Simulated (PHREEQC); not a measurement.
## Copper plating or etch bath: an equilibrium model

Consider water at 20 °C with 5.4 mmol/kgw Cu(NO3)2 and 31 mmol/kgw NaCl. Closed to the air; pH follows from the charge balance.

The numbers come from PHREEQC with the ion-association model, wateq4f.dat.

Question: Give the saturation index SI = log(IAP/K) of Cu(OH)2 (Cu(OH)2), Cu2(OH)3NO3 (Cu2(OH)3NO3), before anything precipitates. Which could form?

Answer: Cu(OH)2 -1.42; Cu2(OH)3NO3 -1.69. All of them are undersaturated. (pH 5.00.)

A positive SI says that a solid can form, not how fast.
